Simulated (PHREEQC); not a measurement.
Model water analysis in mmol/kgw, 20 °C, pH 2.34, pe 10.9:

| constituent | mmol/kgw |
|---|---|
| Na | 59.1 |
| K | 5.73 |
| Ca | 5.82 |
| Mg | 6.5 |
| Cl | 18.4 |
| S(6) | 41.8 |
| Al | 0.143 |
| Ba | 0.02 |
| N(5) | 0.576 |

Cl is adjusted to close the charge balance.
Valence states are taken as typed.

The numbers come from PHREEQC with the ion-association model, phreeqc.dat.

Each row changes one thing in this solution. Precipitation was switched off in this run.

| case | ionic strength (mol/kgw) | Na+ (mol/kgw) | SO4-2 (mol/kgw) | K+ (mol/kgw) | HSO4- (mol/kgw) | Mg+2 (mol/kgw) | SI of Gypsum (CaSO4:2H2O) | SI of Barite (BaSO4) |
|---|---|---|---|---|---|---|---|---|
| as made | 0.117 | 0.0564 | 0.0282 | 0.00539 | 0.00518 | 0.00363 | -0.30 | +2.30 |
| temperature from 20 to 80 °C at the same typed pH | 0.105 | 0.0568 | 0.0182 | 0.00525 | (withheld) | 0.00246 | -0.37 | +1.80 |
| Al from 0.143 to 0.286 mmol/kgw | 0.117 | 0.0564 | 0.0281 | 0.00539 | 0.00516 | 0.00364 | -0.30 | +2.30 |
| Ca from 5.82 to 17.5 mmol/kgw | 0.140 | 0.0567 | 0.0258 | 0.00544 | (withheld) | 0.00394 | +0.13 | +2.27 |
| all concentrations times 3 at the same typed pH | 0.316 | 0.162 | 0.0778 | 0.0154 | 0.0105 | 0.00901 | +0.28 | +2.84 |

**Question.** What belongs in the gaps?

**Answer.** 
- temperature from 20 to 80 °C at the same typed pH, HSO4- (mol/kgw): 0.0145
- Ca from 5.82 to 17.5 mmol/kgw, HSO4- (mol/kgw): 0.00452

Some of these states are supersaturated (in Barite, Gypsum, for instance). Away from 25 °C the constants follow the database's enthalpies or fits; those with neither stay at their 25 °C values.
